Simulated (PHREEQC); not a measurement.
Brine (model solution)

Dissolve 0.82 mol/kgw Na2CO3, 0.017 mol/kgw NaHCO3 and 0.2 mol/kgw NaCl at 25 °C. Closed to the air; pH follows from the charge balance.

Computed with PHREEQC (Pitzer model, pitzer.dat).

Give the saturation index SI = log(IAP/K) of Natron (Na2CO3:10H2O), Trona (Na3H(CO3)2:2H2O), before anything precipitates. Which could form?

Natron -0.73; Trona -2.55. All of them are undersaturated. (pH 11.16.)

In brines, pH and single-ion activities rest on the MacInnes convention.
